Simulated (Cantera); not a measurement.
What does this Cantera script print?

```python
import numpy as np
import cantera as ct

gas = ct.Solution("gri30.yaml")
gas.TPX = 1123, 170000, {'C2H4': 0.029, 'O2': 0.0021, 'N2': 1}
inlet = ct.Reservoir(gas, clone=True)

reactor = ct.IdealGasConstPressureReactor(gas, energy="off", clone=False)
exhaust = ct.Reservoir(gas, clone=True)
tau = [1.2, 0.5, 0.2, 0.083, 0.034, 0.014, 0.0056, 0.0023][0]
for a, b in ((inlet, reactor), (reactor, exhaust)):
    ct.MassFlowController(a, b, mdot=lambda t: reactor.mass / tau)
net = ct.ReactorNet([reactor])
show = ['C2H4', 'O2', 'H2', 'CO', 'H']

rows = []
print(f"{'tau/s':>10s}{'T/K':>9s}" + "".join(f"{s:>11s}" for s in show))
for tau in [1.2, 0.5, 0.2, 0.083, 0.034, 0.014, 0.0056, 0.0023]:
    net.initial_time = 0.0
    net.advance(30 * tau)
    before = gas.X
    net.advance(40 * tau)
    drift = np.max(np.abs(gas.X - before) / (gas.X + 1e-9))
    rows.append([gas.T, *gas[show].X, drift])
    print(f"{tau:10.3e}{gas.T:9.1f}" + "".join(f"{x:11.3e}" for x in gas[show].X))
```

Result:

```
     tau/s      T/K       C2H4         O2         H2         CO          H
 1.200e+00   1123.0  1.587e-02  3.945e-05  8.791e-03  3.487e-03  2.205e-07
 5.000e-01   1123.0  1.769e-02  6.286e-05  7.484e-03  3.352e-03  3.064e-07
 2.000e-01   1123.0  1.980e-02  1.027e-04  5.982e-03  3.144e-03  4.242e-07
 8.300e-02   1123.0  2.172e-02  1.653e-04  4.610e-03  2.874e-03  5.782e-07
 3.400e-02   1123.0  2.332e-02  2.700e-04  3.423e-03  2.531e-03  8.031e-07
 1.400e-02   1123.0  2.454e-02  4.421e-04  2.457e-03  2.104e-03  1.133e-06
 5.600e-03   1123.0  2.555e-02  7.219e-04  1.630e-03  1.560e-03  1.617e-06
 2.300e-03   1123.0  2.640e-02  1.088e-03  9.703e-04  9.878e-04  2.191e-06
```

Computed with Cantera and GRI-Mech 3.0 (53 species, 325 reactions). GRI-Mech 3.0 was tuned for natural gas; its chemistry of ethylene as a main component is partial and can be far from experiment. GRI-Mech 3.0 stops at C3 and has no aromatics, soot or wall deposition, so with more carbon than oxygen in the feed, carbon stays in small species such as C2H2 where larger ones or solid carbon would form.
